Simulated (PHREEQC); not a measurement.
0.029 mol of Pyrite (FeS2) reacts with 1 kg of water holding 0.00094 mol/kgw H2SO4 at 25 °C by the database's rate law, with log area 1.1 (m² per mol), exponents 0.67, 0.5 (O2) and -0.11 (H+). Oxygen is held at 0.21 atm. The system is closed to CO2. Nothing may precipitate in this run.

All values are PHREEQC results (ion-association model, phreeqc.dat), not measurements.

| time (s) | pH | dissolved Fe (mol/kgw) | dissolved S (mol/kgw) |
|---|---|---|---|
| 10000 | 2.78 | 7.74e-7 | 0.000942 |
| 15800 | 2.78 | 1.22e-6 | 0.000942 |
| 25100 | 2.78 | 1.94e-6 | 0.000944 |
| 39800 | 2.77 | 3.08e-6 | 0.000946 |
| 63100 | 2.77 | 4.88e-6 | 0.000950 |
| 100000 | 2.77 | 7.74e-6 | 0.000955 |
| 158000 | 2.77 | 1.22e-5 | 0.000964 |
| 251000 | 2.77 | 1.94e-5 | 0.000979 |
| 398000 | 2.77 | 3.08e-5 | 0.00100 |
| 631000 | 2.76 | 4.87e-5 | 0.00104 |
| 1000000 | 2.76 | 7.71e-5 | 0.00109 |
| 1580000 | ___ | 0.000122 | 0.00118 |
| 2510000 | ___ | 0.000193 | 0.00133 |
| 3980000 | ___ | 0.000304 | 0.00155 |
| 6310000 | ___ | 0.000479 | 0.00190 |
| 1.00e7 | 2.63 | 0.000751 | 0.00244 |

Question: Fill in the missing entries.

Answer: 
- 1580000, pH: 2.74
- 2510000, pH: 2.73
- 3980000, pH: 2.71
- 6310000, pH: 2.67

Along this series the solution becomes supersaturated in solids that the run did not let form, among them Goethite. Complexes and solids missing from the database can't appear.
